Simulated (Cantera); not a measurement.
An adiabatic, constant-volume homogeneous reactor starts with C3H8 : O2 : N2 = 1 : 2.63 : 9.89 (molar parts), equivalence ratio 1.9, at 1450 K and 3.80 bar. Integrator tolerance rtol = 1e-08.

Computed with Cantera and GRI-Mech 3.0 (53 species, 325 reactions). GRI-Mech 3.0 was tuned for natural gas; its chemistry of propane as a main component is partial and can be far from experiment.

Task: What does this change do: pressure from 3.80 bar to 14.0 bar?

Result: 
```
quantity                                                              before                                      after
---------------------------------  -----------------------------------------  -----------------------------------------
time of steepest temperature rise                                    58.3 µs                                    27.5 µs
temperature at 4.00 s                                                 2929 K                                     2985 K
equilibrium temperature                                               2929 K                                     2985 K
x(C3H8) at 4.00 s                      <1e-12 (gas-phase equilibrium <1e-12)      <1e-12 (gas-phase equilibrium <1e-12)
x(O2) at 4.00 s                    0.000107 (gas-phase equilibrium 0.000107)    4.28e-5 (gas-phase equilibrium 4.28e-5)
x(CH2CO) at 4.00 s                 1.43e-12 (gas-phase equilibrium 1.54e-12)  1.92e-11 (gas-phase equilibrium 2.09e-11)
x(O) at 4.00 s                     0.000294 (gas-phase equilibrium 0.000294)  0.000118 (gas-phase equilibrium 0.000118)
x(H) at 4.00 s                         0.0140 (gas-phase equilibrium 0.0140)    0.00873 (gas-phase equilibrium 0.00873)
x(H2O2) at 4.00 s                    5.36e-8 (gas-phase equilibrium 5.36e-8)    7.34e-8 (gas-phase equilibrium 7.34e-8)
x(CH4) at 4.00 s                   1.65e-10 (gas-phase equilibrium 1.84e-10)    2.03e-9 (gas-phase equilibrium 2.26e-9)
```
The pressure lies above the range GRI-Mech 3.0 was tuned for (to about 10 atm).
